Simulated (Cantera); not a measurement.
A freely propagating, adiabatic, planar premixed flame of 4.31 % C2H6, 17.7 % O2, 78.0 % N2, unburnt at 325 K and 101000 Pa; multicomponent transport, grid criteria slope 0.08 and curve 0.16, no radiation.

Cantera simulation using GRI-Mech 3.0 (53 species, 325 reactions); the numbers are that mechanism's predictions, not measurements. Burning velocities carry a grid error of a few per cent, more on coarse grids.

Q: Predict: laminar burning velocity; thermal thickness; peak x(CH2); peak x(CH2CO); peak x(HO2).

A: 
| Quantity | Result |
|---|---|
| laminar burning velocity | 29.0 cm/s |
| thermal thickness | 0.525 mm |
| peak x(CH2) | 1.94e-5 |
| peak x(CH2CO) | 0.000586 |
| peak x(HO2) | 0.000331 |
